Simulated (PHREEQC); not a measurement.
Part of a PHREEQC output (ion-association model, wateq4f.dat) (species under 1e-09 mol/kgw left out):

```
Initial solution 1.

-----------------------------Solution composition------------------------------

	Elements           Molality       Moles

	K                 2.100e-03   2.100e-03
	Na                4.400e-02   4.400e-02
	P                 3.010e-02   3.010e-02

----------------------------Description of solution----------------------------

                                       pH  =   6.989      Charge balance
                                       pe  =   4.000
                        Activity of water  =   0.999
                 Ionic strength (mol/kgw)  =   6.090e-02
                       Mass of water (kg)  =   1.000e+00
                 Total alkalinity (eq/kg)  =   1.600e-02
                       Temperature (°C)  =  20.00
                  Electrical balance (eq)  =   3.107e-15
 Percent error, 100*(Cat-|An|)/(Cat+|An|)  =   0.00
                               Iterations  =   8
                                  Total H  = 1.110566e+02
                                  Total O  = 5.562662e+01

----------------------------Distribution of species----------------------------

                                               Log       Log       Log    mole V
   Species          Molality    Activity  Molality  Activity     Gamma  cm³/mol

   H+              1.211e-07   1.025e-07    -6.917    -6.989    -0.072      0.00
   OH-             8.272e-08   6.612e-08    -7.082    -7.180    -0.097     (0)
   H2O             5.551e+01   9.987e-01     1.744    -0.001     0.000     18.05
K             2.100e-03
   K+              2.073e-03   1.661e-03    -2.683    -2.780    -0.096     (0)
   KHPO4-          2.687e-05   2.199e-05    -4.571    -4.658    -0.087     (0)
Na            4.400e-02
   Na+             4.343e-02   3.532e-02    -1.362    -1.452    -0.090     (0)
   NaHPO4-         5.714e-04   4.678e-04    -3.243    -3.330    -0.087     (0)
P             3.010e-02
   HPO4-2          1.540e-02   6.793e-03    -1.812    -2.168    -0.356     (0)
   H2PO4-          1.410e-02   1.154e-02    -1.851    -1.938    -0.087     (0)
   NaHPO4-         5.714e-04   4.678e-04    -3.243    -3.330    -0.087     (0)
   KHPO4-          2.687e-05   2.199e-05    -4.571    -4.658    -0.087     (0)
   PO4-3           1.702e-07   2.698e-08    -6.769    -7.569    -0.800     (0)
   H3PO4           1.617e-07   1.640e-07    -6.791    -6.785     0.006     (0)

------------------------------Saturation indices-------------------------------

  Phase               SI** log IAP   log K(293 K,   1 atm)

  H2(g)           -21.98    -25.11   -3.13  H2
  H2O(g)           -1.64     -0.00    1.64  H2O
  O2(g)           -40.96    -43.81   -2.85  O2

**For a gas, SI = log10(fugacity). Fugacity = pressure * phi / 1 atm.
  For ideal gases, phi = 1.
```

Task: What share of the Na does its main species hold, and what mean charge does dissolved Na carry?

Result: Na+ holds 99 % of the Na; over all its species the charge per Na is 0.97.

Precipitation was switched off in this run. Complexes and solids missing from the database can't appear. H3PO4, which wateq4f.dat lacks, is added to it with the constant of phreeqc.dat. Rows of some solids may be left out of the saturation table. The pe isn't typed and stays at its default of 4, so the indices of metals, sulfur and redox gases mean little.
